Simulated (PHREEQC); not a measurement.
Part of a PHREEQC output (ion-association model, phreeqc.dat) (species under 1e-09 mol/kgw left out):

```
Initial solution 1.

-----------------------------Solution composition------------------------------

	Elements           Molality       Moles

	B                 3.000e-03   3.000e-03
	Cu(2)             1.500e-03   1.500e-03
	F                 1.200e-02   1.200e-02
	S(6)              3.750e-02   3.750e-02

----------------------------Description of solution----------------------------

                                       pH  =   1.352      Charge balance
                                       pe  =   4.000
    Specific Conductance (µS/cm,  25°C)  = 18698
                        Density (g/cm³)  =   1.02172
                               Volume (L)  =   0.98276
                        Activity of water  =   0.998
                 Ionic strength (mol/kgw)  =   7.189e-02
                       Mass of water (kg)  =   1.000e+00
                 Total alkalinity (eq/kg)  =  -8.400e-02
                       Temperature (°C)  =  25.00
                           Pressure (atm)  = 500.00
                  Electrical balance (eq)  =   8.898e-13
 Percent error, 100*(Cat-|An|)/(Cat+|An|)  =   0.00
                               Iterations  =  13
                                  Total H  = 1.110950e+02
                                  Total O  = 5.565999e+01

----------------------------Distribution of species----------------------------

                                               Log       Log       Log    mole V
   Species          Molality    Activity  Molality  Activity     Gamma  cm³/mol

   H+              5.275e-02   4.443e-02    -1.278    -1.352    -0.075      0.00
   H2O             5.551e+01   9.983e-01     1.744    -0.001     0.000     17.68
B             3.000e-03
   BF4-            1.638e-03   1.318e-03    -2.786    -2.880    -0.095     (0)
   H3BO3           1.187e-03   1.207e-03    -2.925    -2.918     0.007     38.03
   BF3OH-          1.337e-04   1.075e-04    -3.874    -3.968    -0.095     (0)
   BF2(OH)2-       4.054e-05   3.261e-05    -4.392    -4.487    -0.095     (0)
   BF(OH)3-        1.258e-07   1.012e-07    -6.900    -6.995    -0.095     (0)
Cu(2)         1.500e-03
   Cu+2            1.081e-03   4.830e-04    -2.966    -3.316    -0.350    -22.03
   CuSO4           4.188e-04   4.258e-04    -3.378    -3.371     0.007     13.09
   CuF+            6.759e-07   5.436e-07    -6.170    -6.265    -0.095     (0)
F             1.200e-02
   HF              4.837e-03   4.918e-03    -2.315    -2.308     0.007     13.36
   BF4-            1.638e-03   1.318e-03    -2.786    -2.880    -0.095     (0)
   BF3OH-          1.337e-04   1.075e-04    -3.874    -3.968    -0.095     (0)
   F-              1.224e-04   9.673e-05    -3.912    -4.014    -0.102      0.10
   BF2(OH)2-       4.054e-05   3.261e-05    -4.392    -4.487    -0.095     (0)
   HF2-            1.890e-06   1.520e-06    -5.723    -5.818    -0.095     22.43
   CuF+            6.759e-07   5.436e-07    -6.170    -6.265    -0.095     (0)
   BF(OH)3-        1.258e-07   1.012e-07    -6.900    -6.995    -0.095     (0)
S(6)          3.750e-02
   HSO4-           2.119e-02   1.704e-02    -1.674    -1.769    -0.095     39.55
   SO4-2           1.589e-02   6.720e-03    -1.799    -2.173    -0.374     13.43
   CuSO4           4.188e-04   4.258e-04    -3.378    -3.371     0.007     13.09

------------------------------Saturation indices-------------------------------

  Phase               SI** log IAP   log K(298 K, 500 atm)

  H2(g)           -10.75    -14.11   -3.35  H2
  H2O(g)           -1.35     -0.00    1.35  H2O
  O2(g)           -61.47    -64.62   -3.16  O2

**For a gas, SI = log10(fugacity). Fugacity = pressure * phi / 1 atm.
  For ideal gases, phi = 1.
```

### Question
What share of the B does its main species hold, and what mean charge does dissolved B carry?

### Answer
BF4- holds 55 % of the B; over all its species the charge per B is -0.60.

This is a speciation only: nothing precipitates in the calculation. Species that the database lacks are ignored. Under pressure, the constants of complexes without a molar volume in the database are unreliable. Real BF4- forms and hydrolyses slowly; the run takes it at equilibrium. Rows of some solids may be left out of the saturation table. The pe isn't typed and stays at its default of 4, so the indices of metals, sulfur and redox gases mean little. Solids without a molar volume get a wrong pressure term in the table.
